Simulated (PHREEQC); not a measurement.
PHREEQC input (ion-association model, phreeqc.dat):

```
SOLUTION 1
  temp 25
  units mmol/kgw
  pH 7 charge
  P 15
  K 42
  N(5) 3.7
  Na 3.7
END
```

Output (species under 1e-10 mol/kgw left out):

```
Initial solution 1.

-----------------------------Solution composition------------------------------

	Elements           Molality       Moles

	K                 4.200e-02   4.200e-02
	N(5)              3.700e-03   3.700e-03
	Na                3.700e-03   3.700e-03
	P                 1.500e-02   1.500e-02

----------------------------Description of solution----------------------------

                                       pH  =  11.663      Charge balance
                                       pe  =   4.000
    Specific Conductance (µS/cm,  25°C)  = 5419
                        Density (g/cm³)  =   1.00011
                               Volume (L)  =   1.00338
                        Activity of water  =   0.999
                 Ionic strength (mol/kgw)  =   7.223e-02
                       Mass of water (kg)  =   1.000e+00
                 Total alkalinity (eq/kg)  =   2.700e-02
                       Temperature (°C)  =  25.00
                  Electrical balance (eq)  =   6.183e-15
 Percent error, 100*(Cat-|An|)/(Cat+|An|)  =   0.00
                               Iterations  =  12
                                  Total H  = 1.110273e+02
                                  Total O  = 5.558324e+01

----------------------------Distribution of species----------------------------

                                               Log       Log       Log    mole V
   Species          Molality    Activity  Molality  Activity     Gamma  cm³/mol

   OH-             5.924e-03   4.655e-03    -2.227    -2.332    -0.105     -3.81
   H2O             5.551e+01   9.988e-01     1.744    -0.001     0.000     18.07
K             4.200e-02
   K+              4.172e-02   3.286e-02    -1.380    -1.483    -0.104      9.20
   KHPO4-          2.846e-04   2.299e-04    -3.546    -3.639    -0.093     38.42
N(5)          3.700e-03
   NO3-            3.700e-03   2.883e-03    -2.432    -2.540    -0.108     29.72
Na            3.700e-03
   Na+             3.674e-03   2.953e-03    -2.435    -2.530    -0.095     -1.15
   NaHPO4-         2.558e-05   2.066e-05    -4.592    -4.685    -0.093     38.71
P             1.500e-02
   HPO4-2          8.613e-03   3.587e-03    -2.065    -2.445    -0.380      7.60
   PO4-3           6.076e-03   7.446e-04    -2.216    -3.128    -0.912    -21.30
   KHPO4-          2.846e-04   2.299e-04    -3.546    -3.639    -0.093     38.42
   NaHPO4-         2.558e-05   2.066e-05    -4.592    -4.685    -0.093     38.71
   H2PO4-          1.554e-07   1.255e-07    -6.809    -6.901    -0.093     33.51

------------------------------Saturation indices-------------------------------

  Phase               SI** log IAP   log K(298 K,   1 atm)

  H2(g)           -31.38    -34.48   -3.10  H2
  H2O(g)           -1.50     -0.00    1.50  H2O
  O2(g)           -20.54    -23.43   -2.89  O2

**For a gas, SI = log10(fugacity). Fugacity = pressure * phi / 1 atm.
  For ideal gases, phi = 1.
```

This is a speciation only: nothing precipitates in the calculation. Rows of some solids may be left out of the saturation table. The pe isn't typed and stays at its default of 4, so the indices of metals, sulfur and redox gases mean little.
